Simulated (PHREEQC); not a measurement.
Part of a PHREEQC output (Pitzer model, pitzer.dat) (species under 1e-09 mol/kgw left out):

```
Initial solution 1.

-----------------------------Solution composition------------------------------

	Elements           Molality       Moles

	C(4)              2.000e-03   2.000e-03
	K                 4.000e-03   4.000e-03

----------------------------Description of solution----------------------------

                                       pH  =  10.801      Charge balance
                                       pe  =   4.000
    Specific Conductance (µS/cm,  20°C)  = 518
                        Density (g/cm³)  =   0.99845
                               Volume (L)  =   1.00184
                        Activity of water  =   1.000
                 Ionic strength (mol/kgw)  =   5.532e-03
                       Mass of water (kg)  =   1.000e+00
                 Total alkalinity (eq/kg)  =   4.000e-03
                       Total CO2 (mol/kg)  =   2.000e-03
                       Temperature (°C)  =  20.00
                  Electrical balance (eq)  =   4.625e-12
 Percent error, 100*(Cat-|An|)/(Cat+|An|)  =   0.00
                               Iterations  =  12
                         Gamma iterations  =   3
                      Osmotic coefficient  =   0.95726
                         Density of water  =   0.99820
                                  Total H  = 1.110134e+02
                                  Total O  = 5.551268e+01

----------------------------Distribution of species----------------------------

                                                    MacInnes  MacInnes
                                MacInnes       Log       Log       Log    mole V
   Species          Molality    Activity  Molality  Activity     Gamma  cm³/mol

   OH-             4.680e-04   4.331e-04    -3.330    -3.363    -0.034     -4.29
   H2O             5.551e+01   9.999e-01     1.744    -0.000     0.000     18.05
C(4)          2.000e-03
   CO3-2           1.532e-03   1.125e-03    -2.815    -2.949    -0.134     -4.18
   HCO3-           4.680e-04   4.323e-04    -3.330    -3.364    -0.034     24.38
   CO2             1.607e-08   1.607e-08    -7.794    -7.794     0.000     34.19
K             4.000e-03
   K+              4.000e-03   3.687e-03    -2.398    -2.433    -0.035      8.87

------------------------------Saturation indices-------------------------------

  Phase               SI** log IAP   log K(293 K,   1 atm)

  CO2(g)           -6.39     -7.79   -1.41  CO2
  H2O(g)           -1.63     -0.00    1.63  H2O
  Kalicinite       -6.24    -16.18   -9.94  KHCO3

**For a gas, SI = log10(fugacity). Fugacity = pressure * phi / 1 atm.
  For ideal gases, phi = 1.
```

**Question.** What share of the C does its main species hold, and what mean charge does dissolved C carry?

**Answer.** CO3-2 holds 77 % of the C; over all its species the charge per C is -1.77.

Precipitation was switched off in this run. Complexes and solids missing from the database can't appear. Rows of some solids may be left out of the saturation table. The pe isn't typed and stays at its default of 4, so the indices of metals, sulfur and redox gases mean little.
